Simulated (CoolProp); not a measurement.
A single-stage vapour-compression cycle with the fluid: evaporating at 233.15 K (dew point), condensing at 284.15 K (bubble point), superheat 0 K, subcooling 8 K, compressor efficiency 0.8, no pressure losses. The same conditions are run with several fluids, on thermodynamics alone (safety and materials aside).

Computed with CoolProp (reference Helmholtz-energy equation of state of each fluid (chlorine: Thol 2021; isobutene: Lemmon 2005; R1123: Akasaka 2020; propane: Lemmon 2009; R152A: Outcalt 1996; sulfur dioxide: Gao 2016)).

| fluid | cooling COP | pressure ratio | discharge temperature (K) | refrigerating effect (kJ/kg) | volumetric capacity (kJ/m³) |
|---|---|---|---|---|---|
| chlorine | 3.06 | 6.75 | 405.9 | 249 | 718 |
| isobutene | 3.22 | 8.67 | 306.3 | 327 | 216 |
| R1123 | 2.96 | 5.47 | 310.8 | 149 | 1840 |
| propane | 3.13 | 5.89 | 308.0 | 321 | 845 |
| R152A | 3.19 | 8.16 | 326.7 | 273 | 450 |
| sulfur dioxide | 3.04 | 11.1 | 418.7 | 357 | 257 |
